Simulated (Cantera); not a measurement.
What does this Cantera script print?

```python
import numpy as np
import cantera as ct

gas = ct.Solution("gri30.yaml")
gas.TPX = 2025, 1000000, {'CH4': 1, 'CO2': 0.39, 'N2': 0.068}
reactor = ct.IdealGasConstPressureReactor(gas, energy="off", clone=False)
net = ct.ReactorNet([reactor])
net.rtol, net.atol = 1e-08, 1e-18
show = ['CH4', 'CO2', 'C2H2', 'OH', 'C2H']
times = np.geomspace(0.0007, 20, 9)

steps = ct.SolutionArray(gas, extra=["t"])
rows = []
print(f"{'t/s':>10s}{'T/K':>9s}{'P/Pa':>11s}" + "".join(f"{s:>11s}" for s in show))
for t in times:
    while net.time < t:
        t_next = net.step()
        steps.append(gas.state, t=t_next)
    rows.append([np.interp(t, steps.t, y) for y in (steps.T, steps.P, *steps(*show).X.T)])
    print(f"{t:10.3e}{rows[-1][0]:9.1f}{rows[-1][1]:11.4g}" + "".join(f"{x:11.3e}" for x in rows[-1][2:]))
rate = np.gradient(steps.T, steps.t)
print("integrator steps:", len(steps.t))
if steps.T.max() > steps.T[0] + 200:
    print(f"time of steepest temperature rise: {steps.t[rate.argmax()]:.4e} s")
gas.TPX = 2025, 1000000, {'CH4': 1, 'CO2': 0.39, 'N2': 0.068}
gas.equilibrate("TP")
print(f"equilibrium (TP): T = {gas.T:.1f} K  " + "  ".join(f"{s} {gas[s].X[0]:.3e}" for s in show))
```

Result:

```
       t/s      T/K       P/Pa        CH4        CO2       C2H2         OH        C2H
 7.000e-04   2025.0      1e+06  3.304e-02  1.166e-02  1.693e-01  1.142e-05  3.164e-06
 2.524e-03   2025.0      1e+06  2.470e-02  6.655e-03  1.403e-01  6.375e-06  2.481e-06
 9.101e-03   2025.0      1e+06  1.989e-02  1.943e-03  1.086e-01  1.618e-06  1.815e-06
 3.282e-02   2025.0      1e+06  1.800e-02  5.391e-05  9.726e-02  4.301e-08  1.596e-06
 1.183e-01   2025.0      1e+06  1.795e-02  1.289e-06  9.695e-02  1.046e-09  1.590e-06
 4.266e-01   2025.0      1e+06  1.794e-02  1.289e-06  9.694e-02  1.046e-09  1.590e-06
 1.538e+00   2025.0      1e+06  1.794e-02  1.289e-06  9.692e-02  1.046e-09  1.589e-06
 5.547e+00   2025.0      1e+06  1.794e-02  1.289e-06  9.685e-02  1.047e-09  1.588e-06
 2.000e+01   2025.0      1e+06  1.791e-02  1.291e-06  9.657e-02  1.048e-09  1.583e-06
integrator steps: 1712
equilibrium (TP): T = 2025.0 K  CH4 1.696e-02  CO2 1.366e-06  C2H2 8.613e-02  OH 1.112e-09  C2H 1.411e-06
```

Computed with Cantera and GRI-Mech 3.0 (53 species, 325 reactions). GRI-Mech 3.0 stops at C3 and has no aromatics, soot or wall deposition, so with more carbon than oxygen in the feed, carbon stays in small species such as C2H2 where larger ones or solid carbon would form.
